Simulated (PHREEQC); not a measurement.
PHREEQC input (ion-association model, phreeqc.dat):

```
SOLUTION 1
  temp 25
  units mmol/kgw
  pH 7 charge
  Cl 27
  Pb 13.5
  Br 2.9
  K 2.9
  S(6) 0.12
  Na 0.24
END
```

Output:

```
Initial solution 1.

-----------------------------Solution composition------------------------------

	Elements           Molality       Moles

	Br                2.900e-03   2.900e-03
	Cl                2.700e-02   2.700e-02
	K                 2.900e-03   2.900e-03
	Na                2.400e-04   2.400e-04
	Pb                1.350e-02   1.350e-02
	S(6)              1.200e-04   1.200e-04

----------------------------Description of solution----------------------------

                                       pH  =   4.956      Charge balance
                                       pe  =   4.000
    Specific Conductance (µS/cm,  25°C)  = 2887
                        Density (g/cm³)  =   1.00075
                               Volume (L)  =   1.00337
                        Activity of water  =   0.999
                 Ionic strength (mol/kgw)  =   3.403e-02
                       Mass of water (kg)  =   1.000e+00
                 Total alkalinity (eq/kg)  =  -1.834e-15
                       Temperature (°C)  =  25.00
                  Electrical balance (eq)  =  -3.435e-14
 Percent error, 100*(Cat-|An|)/(Cat+|An|)  =  -0.00
                               Iterations  =   8
                                  Total H  = 1.110125e+02
                                  Total O  = 5.550671e+01

----------------------------Distribution of species----------------------------

                                               Log       Log       Log    mole V
   Species          Molality    Activity  Molality  Activity     Gamma  cm³/mol

   H+              1.274e-05   1.107e-05    -4.895    -4.956    -0.061      0.00
   OH-             1.092e-09   9.133e-10    -8.962    -9.039    -0.078     -3.93
   H2O             5.551e+01   9.993e-01     1.744    -0.000     0.000     18.07
Br            2.900e-03
   Br-             2.307e-03   1.921e-03    -2.637    -2.717    -0.080     24.70
   PbBr+           5.919e-04   4.989e-04    -3.228    -3.302    -0.074     (0)
   PbBr2           4.447e-07   4.482e-07    -6.352    -6.349     0.003     (0)
Cl            2.700e-02
   Cl-             2.281e-02   1.912e-02    -1.642    -1.718    -0.077     18.22
   PbCl+           3.984e-03   3.358e-03    -2.400    -2.474    -0.074      8.05
   PbCl2           1.010e-04   1.018e-04    -3.996    -3.992     0.003     34.97
   PbCl3-          1.834e-06   1.546e-06    -5.737    -5.811    -0.074     66.10
   PbCl4-2         2.803e-08   1.415e-08    -7.552    -7.849    -0.297    101.92
H(0)          1.723e-21
   H2              8.615e-22   8.683e-22   -21.065   -21.061     0.003     28.61
K             2.900e-03
   K+              2.899e-03   2.428e-03    -2.538    -2.615    -0.077      9.14
   KSO4-           5.433e-07   4.615e-07    -6.265    -6.336    -0.071     34.25
Na            2.400e-04
   Na+             2.400e-04   2.030e-04    -3.620    -3.692    -0.073     -1.26
   NaSO4-          3.241e-08   2.753e-08    -7.489    -7.560    -0.071     15.09
   NaOH            1.840e-23   1.854e-23   -22.735   -22.732     0.003     (0)
O(0)          0.000e+00
   O2              0.000e+00   0.000e+00   -50.261   -50.258     0.003     30.40
Pb            1.350e-02
   Pb+2            8.738e-03   4.411e-03    -2.059    -2.355    -0.297    -15.11
   PbCl+           3.984e-03   3.358e-03    -2.400    -2.474    -0.074      8.05
   PbBr+           5.919e-04   4.989e-04    -3.228    -3.302    -0.074     (0)
   PbCl2           1.010e-04   1.018e-04    -3.996    -3.992     0.003     34.97
   PbSO4           6.658e-05   6.710e-05    -4.177    -4.173     0.003     (0)
   PbOH+           9.207e-06   7.760e-06    -5.036    -5.110    -0.074     (0)
   Pb2OH+3         3.568e-06   7.663e-07    -5.448    -6.116    -0.668     (0)
   PbCl3-          1.834e-06   1.546e-06    -5.737    -5.811    -0.074     66.10
   PbBr2           4.447e-07   4.482e-07    -6.352    -6.349     0.003     (0)
   PbCl4-2         2.803e-08   1.415e-08    -7.552    -7.849    -0.297    101.92
   Pb(SO4)2-2      1.887e-08   9.527e-09    -7.724    -8.021    -0.297     (0)
   Pb(OH)2         2.703e-10   2.724e-10    -9.568    -9.565     0.003     (0)
   Pb3(OH)4+2      1.485e-11   7.499e-12   -10.828   -11.125    -0.297     (0)
   Pb(OH)3-        3.348e-16   2.822e-16   -15.475   -15.549    -0.074     (0)
   Pb(OH)4-2       1.156e-22   5.833e-23   -21.937   -22.234    -0.297     (0)
S(6)          1.200e-04
   PbSO4           6.658e-05   6.710e-05    -4.177    -4.173     0.003     (0)
   SO4-2           5.277e-05   2.705e-05    -4.278    -4.568    -0.290     15.09
   KSO4-           5.433e-07   4.615e-07    -6.265    -6.336    -0.071     34.25
   HSO4-           3.456e-08   2.913e-08    -7.461    -7.536    -0.074     40.42
   NaSO4-          3.241e-08   2.753e-08    -7.489    -7.560    -0.071     15.09
   Pb(SO4)2-2      1.887e-08   9.527e-09    -7.724    -8.021    -0.297     (0)

------------------------------Saturation indices-------------------------------

  Phase               SI** log IAP   log K(298 K,   1 atm)

  Anglesite         0.87     -6.92   -7.79  PbSO4
  H2(g)           -17.96    -21.06   -3.10  H2
  H2O(g)           -1.50     -0.00    1.50  H2O
  Halite           -6.98     -5.41    1.57  NaCl
  O2(g)           -47.37    -50.26   -2.89  O2
  Pb(OH)2          -0.59      7.56    8.15  Pb(OH)2
  Sylvite          -5.23     -4.33    0.90  KCl

**For a gas, SI = log10(fugacity). Fugacity = pressure * phi / 1 atm.
  For ideal gases, phi = 1.
```

Precipitation was switched off in this run. Examples of supersaturated solids here: Anglesite. Others may be too. Rows of some solids may be left out of the saturation table. The pe isn't typed and stays at its default of 4, so the indices of metals, sulfur and redox gases mean little. The printed conductance leaves out ions that have no diffusion coefficient in the database.
